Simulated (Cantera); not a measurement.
An adiabatic, constant-pressure homogeneous reactor starts with C2H4 : O2 : N2 = 1 : 1.36 : 5.13 (molar parts), equivalence ratio 2.2, at 1550 K and 46000 Pa. Integrator tolerance rtol = 1e-08.

Detailed kinetics in Cantera: GRI-Mech 3.0 (53 species, 325 reactions). GRI-Mech 3.0 was tuned for natural gas; its chemistry of ethylene as a main component is partial and can be far from experiment.

Q: What does this change do: pressure from 46000 Pa to 160000 Pa?

A: 
```csv
quantity,before,after
time of steepest temperature rise,52.9 µs,16.5 µs
temperature at 0.300 s,2667 K,2729 K
equilibrium temperature,2667 K,2729 K
x(C2H4) at 0.300 s,<1e-12 (gas-phase equilibrium <1e-12),<1e-12 (gas-phase equilibrium <1e-12)
x(O2) at 0.300 s,6.63e-5 (gas-phase equilibrium 6.63e-5),3.22e-5 (gas-phase equilibrium 3.22e-5)
x(C2H6) at 0.300 s,<1e-12 (gas-phase equilibrium <1e-12),<1e-12 (gas-phase equilibrium <1e-12)
x(CH2) at 0.300 s,4.06e-12 (gas-phase equilibrium 4.24e-12),1.86e-11 (gas-phase equilibrium 1.98e-11)
x(OH) at 0.300 s,0.00297 (gas-phase equilibrium 0.00297),0.00218 (gas-phase equilibrium 0.00218)
x(HO2) at 0.300 s,3.25e-8 (gas-phase equilibrium 3.25e-8),3.02e-8 (gas-phase equilibrium 3.02e-8)
x(CH2CO) at 0.300 s,<1e-12 (gas-phase equilibrium <1e-12),<1e-12 (gas-phase equilibrium <1e-12)
```

Q: What does this change do: N2 5.13 to 7.9 parts?

A: 
```json
[
 {"quantity": "time of steepest temperature rise", "before": "52.9 µs", "after": "53.4 µs"},
 {"quantity": "temperature at 0.300 s", "before": "2667 K", "after": "2492 K"},
 {"quantity": "equilibrium temperature", "before": "2667 K", "after": "2492 K"},
 {"quantity": "x(C2H4) at 0.300 s", "before": "<1e-12 (gas-phase equilibrium <1e-12)", "after": "<1e-12 (gas-phase equilibrium <1e-12)"},
 {"quantity": "x(O2) at 0.300 s", "before": "6.63e-5 (gas-phase equilibrium 6.63e-5)", "after": "1.31e-5 (gas-phase equilibrium 1.31e-5)"},
 {"quantity": "x(C2H6) at 0.300 s", "before": "<1e-12 (gas-phase equilibrium <1e-12)", "after": "<1e-12 (gas-phase equilibrium <1e-12)"},
 {"quantity": "x(CH2) at 0.300 s", "before": "4.06e-12 (gas-phase equilibrium 4.24e-12)", "after": "1.14e-12 (gas-phase equilibrium 1.21e-12)"},
 {"quantity": "x(OH) at 0.300 s", "before": "0.00297 (gas-phase equilibrium 0.00297)", "after": "0.00106 (gas-phase equilibrium 0.00106)"},
 {"quantity": "x(HO2) at 0.300 s", "before": "3.25e-8 (gas-phase equilibrium 3.25e-8)", "after": "5.59e-9 (gas-phase equilibrium 5.59e-9)"},
 {"quantity": "x(CH2CO) at 0.300 s", "before": "<1e-12 (gas-phase equilibrium <1e-12)", "after": "<1e-12 (gas-phase equilibrium <1e-12)"}
]
```
